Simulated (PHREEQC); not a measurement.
PHREEQC input (ion-association model, phreeqc.dat):

```
SOLUTION_MASTER_SPECIES
  Tma  Tma+  0  Tma  74.145  # tetramethylammonium, taken as a free cation
SOLUTION_SPECIES
  Tma+ = Tma+
    -log_k 0
    -gamma 4.0 0
SOLUTION 1
  temp 25
  units mol/kgw
  pH 7 charge
  F 0.933
  Tma 0.041
  Si 0.14
  S(6) 9.3e-05
END
```

Output (species under 1e-08 mol/kgw left out):

```
Initial solution 1.

-----------------------------Solution composition------------------------------

	Elements           Molality       Moles

	F                 9.330e-01   9.330e-01
	S(6)              9.300e-05   9.300e-05
	Si                1.400e-01   1.400e-01
	Tma               4.100e-02   4.100e-02

----------------------------Description of solution----------------------------

                                       pH  =   0.733      Charge balance
                                       pe  =   4.000
    Specific Conductance (µS/cm,  25°C)  = 61022
                        Density (g/cm³)  =   1.01448
                               Volume (L)  =   1.01041
                        Activity of water  =   0.991
                 Ionic strength (mol/kgw)  =   4.209e-01
                       Mass of water (kg)  =   1.000e+00
                 Total alkalinity (eq/kg)  =  -8.922e-01
                       Temperature (°C)  =  25.00
                  Electrical balance (eq)  =  -9.297e-13
 Percent error, 100*(Cat-|An|)/(Cat+|An|)  =  -0.00
                               Iterations  =   9
                                  Total H  = 1.113446e+02
                                  Total O  = 5.550659e+01

----------------------------Distribution of species----------------------------

                                               Log       Log       Log    mole V
   Species          Molality    Activity  Molality  Activity     Gamma  cm³/mol

   H+              2.399e-01   1.847e-01    -0.620    -0.733    -0.113      0.00
   H2O             5.551e+01   9.913e-01     1.744    -0.004     0.000     18.07
F             9.330e-01
   SiF6-2          1.400e-01   3.202e-02    -0.854    -1.495    -0.641     44.90
   HF              9.204e-02   1.014e-01    -1.036    -0.994     0.042     12.50
   F-              5.663e-04   3.660e-04    -3.247    -3.437    -0.190     -0.74
   HF2-            1.949e-04   1.424e-04    -3.710    -3.846    -0.136     22.64
S(6)          9.300e-05
   HSO4-           7.849e-05   5.735e-05    -4.105    -4.241    -0.136     40.82
   SO4-2           1.451e-05   3.193e-06    -4.838    -5.496    -0.658     16.84
Si            1.400e-01
   SiF6-2          1.400e-01   3.202e-02    -0.854    -1.495    -0.641     44.90
Tma           4.100e-02
   Tma+            4.100e-02   2.717e-02    -1.387    -1.566    -0.179     (0)

------------------------------Saturation indices-------------------------------

  Phase               SI** log IAP   log K(298 K,   1 atm)

  Chalcedony       -4.58     -8.13   -3.55  SiO2
  H2(g)            -9.52    -12.62   -3.10  H2
  H2O(g)           -1.51     -0.00    1.50  H2O
  O2(g)           -64.26    -67.15   -2.89  O2
  Quartz           -4.15     -8.13   -3.98  SiO2
  SiO2(a)          -5.42     -8.13   -2.71  SiO2

**For a gas, SI = log10(fugacity). Fugacity = pressure * phi / 1 atm.
  For ideal gases, phi = 1.
```

No solid was allowed to form. Complexes and solids missing from the database can't appear. (CH3)4N+ isn't in the database: it is added as a free cation with an ion size of 4 Å. SiF6-2 is the database's only silicon fluoride. Rows of some solids may be left out of the saturation table. The pe isn't typed and stays at its default of 4, so the indices of metals, sulfur and redox gases mean little. The printed conductance leaves out ions that have no diffusion coefficient in the database.
